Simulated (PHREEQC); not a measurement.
Part of a PHREEQC output (ion-association model, phreeqc.dat) (species under 1e-09 mol/kgw left out):

```
Initial solution 1.

-----------------------------Solution composition------------------------------

	Elements           Molality       Moles

	F                 1.508e-02   1.508e-02
	N(-3)             3.900e-05   3.900e-05

----------------------------Description of solution----------------------------

                                       pH  =   2.560      Charge balance
                                       pe  =   4.000
    Specific Conductance (µS/cm,  30°C)  = 1259
                        Density (g/cm³)  =   0.99579
                               Volume (L)  =   1.00453
                        Activity of water  =   1.000
                 Ionic strength (mol/kgw)  =   2.951e-03
                       Mass of water (kg)  =   1.000e+00
                 Total alkalinity (eq/kg)  =  -1.504e-02
                       Temperature (°C)  =  30.00
                  Electrical balance (eq)  =  -1.243e-12
 Percent error, 100*(Cat-|An|)/(Cat+|An|)  =  -0.00
                               Iterations  =   7
                                  Total H  = 1.110276e+02
                                  Total O  = 5.550622e+01

----------------------------Distribution of species----------------------------

                                               Log       Log       Log    mole V
   Species          Molality    Activity  Molality  Activity     Gamma  cm³/mol

   H+              2.912e-03   2.755e-03    -2.536    -2.560    -0.024      0.00
   H2O             5.551e+01   9.997e-01     1.744    -0.000     0.000     18.09
F             1.508e-02
   HF              1.199e-02   1.200e-02    -1.921    -1.921     0.000     12.71
   F-              2.817e-03   2.652e-03    -2.550    -2.576    -0.026     -1.26
   HF2-            1.344e-04   1.265e-04    -3.872    -3.898    -0.026     22.28
N(-3)         3.900e-05
   NH4+            3.900e-05   3.667e-05    -4.409    -4.436    -0.027     18.11

------------------------------Saturation indices-------------------------------

  Phase               SI** log IAP   log K(303 K,   1 atm)

  H2(g)           -13.18    -16.29   -3.11  H2
  H2O(g)           -1.38     -0.00    1.38  H2O
  NH3(g)          -12.66    -10.97    1.69  NH3
  O2(g)           -55.28    -58.21   -2.93  O2

**For a gas, SI = log10(fugacity). Fugacity = pressure * phi / 1 atm.
  For ideal gases, phi = 1.
```

Task: What share of the F does its main species hold, and what mean charge does dissolved F carry?

Result: HF holds 80 % of the F; over all its species the charge per F is -0.20.

Precipitation was switched off in this run. Rows of some solids may be left out of the saturation table. The pe isn't typed and stays at its default of 4, so the indices of metals, sulfur and redox gases mean little. The printed conductance leaves out ions that have no diffusion coefficient in the database.
